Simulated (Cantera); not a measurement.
Feed: 1 mol CHF3, 2.2 mol F2, held at 2148.15 K and 0.323 Torr.

These are equilibrium values from Cantera (NASA tables, ideal gas, pure condensed phases), not measurements of a reactor. Candidate condensed phases: C, C6H6, C7H8, C8H18; 95 gas species. Gases not in the tables: C2F6 and larger saturated fluorocarbons. Rates play no part.

Base state: F 0.676, HF 0.162, CF2 0.139, CF4 0.0190, CF 0.00222, CF3 0.00203 (mole fractions); condensed: gas only.

Task: What changes in the equilibrium state with this change: temperature from 2148.15 K to 2425 K?

Result: 
```csv
species,before,after
F,0.676,0.785
HF,0.162,0.142
CF2,0.139,0.0518
CF4,0.0190,2.89e-5
CF,0.00222,0.0202
C3,8.90e-8,0.000347
C2,2.14e-8,3.15e-5
C,4.97e-7,0.000134
"C(graphite), mol",0,0.484
```

Task: What changes in the equilibrium state with this change: CHF3 replaced by C2F6?

Result: 
| species | before | after |
|---|---|---|
| F | 0.676 | 0.745 |
| CF2 | 0.139 | 0.213 |
| CF4 | 0.0190 | 0.0354 |
| HF | 0.162 | 0 |
| CF3 | 0.00203 | 0.00343 |
| CF | 0.00222 | 0.00309 |
The feed counts by its element totals alone.
